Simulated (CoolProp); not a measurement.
A single-stage vapour-compression cycle with the fluid: evaporating at 324.15 K (dew point), condensing at 344.15 K (bubble point), superheat 0 K, subcooling 2 K, compressor efficiency 0.6, no pressure losses. The same conditions are run with several fluids, on thermodynamics alone (safety and materials aside).

Model: reference Helmholtz-energy equation of state of each fluid (acetone: Lemmon 2006; trans-2-butene: Lemmon 2005; R113: Marx 1992; ammonia: Gao 2020; R22: Kamei 1995; R365MFC: Lemmon 2016), in CoolProp.

```tsv
fluid	cooling COP	pressure ratio	discharge temperature (K)	refrigerating effect (kJ/kg)	volumetric capacity (kJ/m³)
acetone	9.30	1.94	360.9	467	896
trans-2-butene	(withheld)	1.64	(withheld)	306	3600
R113	9.08	1.83	(withheld)	126	(withheld)
ammonia	8.71	1.62	374.0	952	15400
R22	7.77	(withheld)	357.3	126	11100
R365MFC	8.94	(withheld)	344.2	157	1350
```

Question: Some entries are withheld; supply them.

Answer: 
- trans-2-butene, cooling COP: 8.84
- trans-2-butene, discharge temperature (K): 349.2
- R113, discharge temperature (K): 346.2
- R113, volumetric capacity (kJ/m³): 1040
- R22, pressure ratio: 1.54
- R365MFC, pressure ratio: 1.86

The compression ends wet for: R365MFC.
